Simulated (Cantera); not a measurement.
A closed system holds: 1 mol C2H6, 0.033 mol O2, 0.64 mol N2, equilibrated at 1077 °C and 0.100 bar.

Cantera equilibrium calculation (NASA polynomials, part measured and part estimated; ideal gas, pure solids and liquids). Candidate condensed phases: C, C6H6, C7H8, C8H18, H2O; 136 gas species. Kinetics and transport are ignored.

What is the equilibrium state?


```json
{
 "x(H2)": "0.809",
 "x(N2)": "0.173",
 "x(CO)": "0.0178",
 "x(CH4)": "0.000377",
 "x(HCN)": "0.000122",
 "x(H2O)": "8.25e-6",
 "x(H)": "6.78e-6",
 "x(NH3)": "3.09e-6",
 "x(HNC)": "1.20e-6",
 "n(C(graphite))": "1.93 mol",
 "gas_amount": "3.705 mol"
}
```
